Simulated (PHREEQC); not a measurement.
Part of a PHREEQC output (ion-association model, wateq4f.dat) (species under 1e-09 mol/kgw left out):

```
Initial solution 1.

-----------------------------Solution composition------------------------------

	Elements           Molality       Moles

	Al                2.700e-02   2.700e-02
	C(4)              1.900e-03   1.900e-03
	Cs                6.000e-02   6.000e-02
	Na                3.080e-02   3.080e-02

----------------------------Description of solution----------------------------

                                       pH  =  12.664      Charge balance
                                       pe  =   4.000
                        Activity of water  =   0.997
                 Ionic strength (mol/kgw)  =   9.200e-02
                       Mass of water (kg)  =   1.000e+00
                 Total alkalinity (eq/kg)  =   1.718e-01
                       Total CO2 (mol/kg)  =   1.900e-03
                       Temperature (°C)  =  25.00
                  Electrical balance (eq)  =  -2.303e-12
 Percent error, 100*(Cat-|An|)/(Cat+|An|)  =  -0.00
                               Iterations  =  13
                                  Total H  = 1.111804e+02
                                  Total O  = 5.567992e+01

----------------------------Distribution of species----------------------------

                                               Log       Log       Log    mole V
   Species          Molality    Activity  Molality  Activity     Gamma  cm³/mol

   OH-             6.000e-02   4.608e-02    -1.222    -1.337    -0.115     (0)
   H2O             5.551e+01   9.970e-01     1.744    -0.001     0.000     18.07
Al            2.700e-02
   Al(OH)4-        2.700e-02   2.111e-02    -1.569    -1.675    -0.107     (0)
   Al(OH)3         2.383e-09   2.434e-09    -8.623    -8.614     0.009     (0)
C(4)          1.900e-03
   CO3-2           1.551e-03   6.140e-04    -2.809    -3.212    -0.402     (0)
   NaCO3-          3.457e-04   2.742e-04    -3.461    -3.562    -0.101     (0)
   HCO3-           3.575e-06   2.836e-06    -5.447    -5.547    -0.101     (0)
   NaHCO3          3.745e-08   3.825e-08    -7.427    -7.417     0.009     (0)
Cs            6.000e-02
   Cs+             6.000e-02   4.716e-02    -1.222    -1.326    -0.105     (0)
Na            3.080e-02
   Na+             3.045e-02   2.398e-02    -1.516    -1.620    -0.104     (0)
   NaCO3-          3.457e-04   2.742e-04    -3.461    -3.562    -0.101     (0)
   NaHCO3          3.745e-08   3.825e-08    -7.427    -7.417     0.009     (0)

------------------------------Saturation indices-------------------------------

  Phase               SI** log IAP   log K(298 K,   1 atm)

  Al(OH)3(a)       -2.47      8.33   10.80  Al(OH)3
  Boehmite         -0.26      8.33    8.58  AlOOH
  CO2(g)          -10.39    -11.86   -1.47  CO2
  Diaspore          1.45      8.33    6.88  AlOOH
  Gibbsite          0.22      8.33    8.11  Al(OH)3
  H2(g)           -33.33    -36.48   -3.15  H2
  H2O(g)           -1.51     -0.00    1.51  H2O
  Nahcolite        -6.62     -7.17   -0.55  NaHCO3
  Natron           -5.15     -6.47   -1.31  Na2CO3:10H2O
  O2(g)           -16.53    -19.43   -2.89  O2
  Thermonatrite    -6.58     -6.45    0.12  Na2CO3:H2O
  Trona           -12.83    -13.62   -0.80  NaHCO3:Na2CO3:2H2O

**For a gas, SI = log10(fugacity). Fugacity = pressure * phi / 1 atm.
  For ideal gases, phi = 1.
```

Q: What share of the C does its main species hold, and what mean charge does dissolved C carry?

A: CO3-2 holds 82 % of the C; over all its species the charge per C is -1.82.

This is a speciation only: nothing precipitates in the calculation. Examples of supersaturated solids here: Gibbsite (slow to form). Others may be too. Complexes and solids missing from the database can't appear. Rows of some solids may be left out of the saturation table. The pe isn't typed and stays at its default of 4, so the indices of metals, sulfur and redox gases mean little.
